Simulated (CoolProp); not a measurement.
The fluid at 284.25 K and 0.244 MPa is throttled through a valve to 0.149 MPa with no heat exchange. The same conditions are run with several fluids, on thermodynamics alone (safety and materials aside).

Model: reference Helmholtz-energy equation of state of each fluid (R227EA: Lemmon 2016; R13: Platzer 1990; propane: Lemmon 2009; R404A: Lemmon 2003; R1234yf: Lemmon 2022), in CoolProp. The equations of Platzer and Polt are older, rougher fits. Blends and air are pseudo-pure fits.

Task: Rank R227EA, R13, propane, R404A, R1234yf by temperature change (K), highest first.

Result: R13 (-1.2), propane (-1.9), R404A (-2.0), R1234yf (-2.1), R227EA (-2.2)

| fluid | final density (kg/m³) |
|---|---|
| R227EA | 11.4 |
| R13 | 6.72 |
| propane | 2.88 |
| R404A | 6.39 |
| R1234yf | 7.55 |
